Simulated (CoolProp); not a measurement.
The fluid at 293.15 K and 1.64 MPa flows at 0.2 m/s in a round tube of 1 mm bore and 45 µm roughness, fully developed (64/Re and Nu = 3.66 if laminar; Colebrook and Gnielinski if turbulent). The same conditions are run with several fluids, on thermodynamics alone (safety and materials aside).

Computed with CoolProp (reference Helmholtz-energy equation of state of each fluid (R1234ze(E): Thol 2016; R124: de Vries 1995; R507A: Lemmon 2003; ethanol: Schroeder 2014; p-xylene: Zhou 2012)). Blends and air are pseudo-pure fits.

Question: Rank R1234ze(E), R124, R507A, ethanol, p-xylene by Reynolds number, highest first.

Answer: R507A (1540), R1234ze(E) (1160), R124 (1020), p-xylene (264), ethanol (131)

```json
[
 {"fluid": "R1234ze(E)", "Darcy friction factor": "0.0552", "pressure drop (Pa/m)": "1310", "heat-transfer coefficient (W/(m² K))": "281", "mass flow (kg/h)": "0.670"},
 {"fluid": "R124", "Darcy friction factor": "0.0628", "pressure drop (Pa/m)": "1730", "heat-transfer coefficient (W/(m² K))": "264", "mass flow (kg/h)": "0.780"},
 {"fluid": "R507A", "Darcy friction factor": "0.0415", "pressure drop (Pa/m)": "894", "heat-transfer coefficient (W/(m² K))": "250", "mass flow (kg/h)": "0.609"},
 {"fluid": "ethanol", "Darcy friction factor": "0.488", "pressure drop (Pa/m)": "7710", "heat-transfer coefficient (W/(m² K))": "605", "mass flow (kg/h)": "0.447"},
 {"fluid": "p-xylene", "Darcy friction factor": "0.242", "pressure drop (Pa/m)": "4180", "heat-transfer coefficient (W/(m² K))": "470", "mass flow (kg/h)": "0.488"}
]
```

Transport values come from each fluid's own correlations; those of R1234ze(E), R124 are estimates that may be off by 10 % or more.
